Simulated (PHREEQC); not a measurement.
Part of a PHREEQC output (ion-association model, wateq4f.dat) (species under 1e-09 mol/kgw left out):

```
Initial solution 1.

-----------------------------Solution composition------------------------------

	Elements           Molality       Moles

	As(5)             9.600e-03   9.600e-03
	C(4)              3.300e-02   3.300e-02
	Cl                8.100e-02   8.100e-02
	Fe(3)             2.700e-02   2.700e-02
	Na                3.500e-02   3.500e-02
	S(6)              1.000e-03   1.000e-03

----------------------------Description of solution----------------------------

                                       pH  =   2.868      Charge balance
                                       pe  =   4.000
                        Activity of water  =   0.997
                 Ionic strength (mol/kgw)  =   1.582e-01
                       Mass of water (kg)  =   1.000e+00
                 Total alkalinity (eq/kg)  =  -3.060e-02
                       Total CO2 (mol/kg)  =   3.300e-02
                       Temperature (°C)  =  25.00
                  Electrical balance (eq)  =  -1.223e-13
 Percent error, 100*(Cat-|An|)/(Cat+|An|)  =  -0.00
                               Iterations  =  12
                                  Total H  = 1.110616e+02
                                  Total O  = 5.564130e+01

----------------------------Distribution of species----------------------------

                                               Log       Log       Log    mole V
   Species          Molality    Activity  Molality  Activity     Gamma  cm³/mol

   H+              1.678e-03   1.354e-03    -2.775    -2.868    -0.093      0.00
   H2O             5.551e+01   9.970e-01     1.744    -0.001     0.000     18.07
As(5)         9.600e-03
   H2AsO4-         8.018e-03   6.070e-03    -2.096    -2.217    -0.121     (0)
   H3AsO4          1.581e-03   1.639e-03    -2.801    -2.785     0.016     (0)
   HAsO4-2         9.449e-07   3.102e-07    -6.025    -6.508    -0.484     (0)
C(4)          3.300e-02
   CO2             3.299e-02   3.421e-02    -1.482    -1.466     0.016     (0)
   HCO3-           1.474e-05   1.121e-05    -4.832    -4.951    -0.119     (0)
   NaHCO3          1.607e-07   1.667e-07    -6.794    -6.778     0.016     (0)
Cl            8.100e-02
   Cl-             7.916e-02   5.776e-02    -1.102    -1.238    -0.137     (0)
   FeCl+2          1.508e-03   4.869e-04    -2.822    -3.313    -0.491     (0)
   FeCl2+          1.660e-04   1.256e-04    -3.780    -3.901    -0.121     (0)
   FeCl3           6.998e-07   7.257e-07    -6.155    -6.139     0.016     (0)
Fe(3)         2.700e-02
   FeOH+2          4.110e-03   1.327e-03    -2.386    -2.877    -0.491     (0)
   Fe2(OH)2+4      4.083e-03   4.743e-05    -2.389    -4.324    -1.935     (0)
   Fe3(OH)4+5      3.386e-03   3.208e-06    -2.470    -5.494    -3.023     (0)
   Fe+3            1.927e-03   2.791e-04    -2.715    -3.554    -0.839     (0)
   FeCl+2          1.508e-03   4.869e-04    -2.822    -3.313    -0.491     (0)
   FeSO4+          5.335e-04   4.022e-04    -3.273    -3.396    -0.123     (0)
   Fe(OH)2+        4.258e-04   3.238e-04    -3.371    -3.490    -0.119     (0)
   FeCl2+          1.660e-04   1.256e-04    -3.780    -3.901    -0.121     (0)
   FeHSO4+2        4.441e-06   1.458e-06    -5.353    -5.836    -0.484     (0)
   Fe(SO4)2-       1.528e-06   1.156e-06    -5.816    -5.937    -0.121     (0)
   FeCl3           6.998e-07   7.257e-07    -6.155    -6.139     0.016     (0)
   Fe(OH)3         2.962e-08   3.072e-08    -7.528    -7.513     0.016     (0)
Na            3.500e-02
   Na+             3.498e-02   2.645e-02    -1.456    -1.578    -0.121     (0)
   NaSO4-          2.291e-05   1.742e-05    -4.640    -4.759    -0.119     (0)
   NaHCO3          1.607e-07   1.667e-07    -6.794    -6.778     0.016     (0)
S(6)          1.000e-03
   FeSO4+          5.335e-04   4.022e-04    -3.273    -3.396    -0.123     (0)
   SO4-2           4.129e-04   1.314e-04    -3.384    -3.881    -0.497     (0)
   HSO4-           2.321e-05   1.729e-05    -4.634    -4.762    -0.128     (0)
   NaSO4-          2.291e-05   1.742e-05    -4.640    -4.759    -0.119     (0)
   FeHSO4+2        4.441e-06   1.458e-06    -5.353    -5.836    -0.484     (0)
   Fe(SO4)2-       1.528e-06   1.156e-06    -5.816    -5.937    -0.121     (0)

------------------------------Saturation indices-------------------------------

  Phase               SI** log IAP   log K(298 K,   1 atm)

  As2O5(cr)       -13.79     -5.57    8.23  As2O5
  CO2(g)            0.00     -1.47   -1.47  CO2
  Fe(OH)2.7Cl.3     6.86      3.82   -3.04  Fe(OH)2.7Cl0.3
  Fe(OH)3(a)        0.16      5.05    4.89  Fe(OH)3
  Goethite          6.05      5.05   -1.00  FeOOH
  H2(g)           -13.74    -16.89   -3.15  H2
  H2O(g)           -1.51     -0.00    1.51  H2O
  Halite           -4.40     -2.82    1.58  NaCl
  Hematite         14.11     10.10   -4.01  Fe2O3
  Jarosite-Na       2.48     -2.80   -5.28  NaFe3(SO4)2(OH)6
  JarositeH         1.30     -4.09   -5.39  (H3O)Fe3(SO4)2(OH)6
  Maghemite         3.71     10.10    6.39  Fe2O3
  Mirabilite       -5.94     -7.05   -1.11  Na2SO4:10H2O
  Nahcolite        -5.98     -6.53   -0.55  NaHCO3
  Natron          -14.27    -15.58   -1.31  Na2CO3:10H2O
  O2(g)           -55.72    -58.61   -2.89  O2
  Scorodite         1.40    -18.85  -20.25  FeAsO4:2H2O
  Thenardite       -6.86     -7.04   -0.18  Na2SO4
  Thermonatrite   -15.69    -15.57    0.12  Na2CO3:H2O
  Trona           -21.30    -22.10   -0.80  NaHCO3:Na2CO3:2H2O

**For a gas, SI = log10(fugacity). Fugacity = pressure * phi / 1 atm.
  For ideal gases, phi = 1.
```

**Question.** What share of the As does its main species hold, and what mean charge does dissolved As carry?

**Answer.** H2AsO4- holds 84 % of the As; over all its species the charge per As is -0.84.

This is a speciation only: nothing precipitates in the calculation. The solution is supersaturated, for example in Scorodite, Jarosite-Na, so a real one may precipitate; this is no full list. The database's scorodite may be far more soluble than the real mineral, and it has no iron arsenate complexes; the constant wasn't checked at its source. Rows of some solids may be left out of the saturation table. The pe isn't typed and stays at its default of 4, so the indices of metals, sulfur and redox gases mean little.
